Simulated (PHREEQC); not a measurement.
A solution holds 0.0046 mol/kgw CO2 and 0.011 mol/kgw H3AsO4, at 20 °C. Closed to the air; pH follows from the charge balance.

All values are PHREEQC results (ion-association model, wateq4f.dat), not measurements.

Each row changes one thing in this solution. This is a speciation only: nothing precipitates in the calculation.

```tsv
case	pH	ionic strength (mol/kgw)
as made	2.27	0.00570
CO2 left out	2.27	0.00570
CO2 from 0.0046 to 0.023 mol/kgw	2.27	0.00570
H3AsO4 from 0.011 to 0.0099 mol/kgw	2.31	0.00530
diluted 5-fold with water	2.79	0.00170
0.00032 mol/kgw H3PO4 added	2.27	…
H3AsO4 left out	4.36	…
```

### Question
Fill in the missing entries.

### Answer

- 0.00032 mol/kgw H3PO4 added, ionic strength (mol/kgw): 0.00583
- H3AsO4 left out, ionic strength (mol/kgw): 4.38e-5

Species that the database lacks are ignored. H3PO4, which wateq4f.dat lacks, is added to it with the constant of phreeqc.dat.
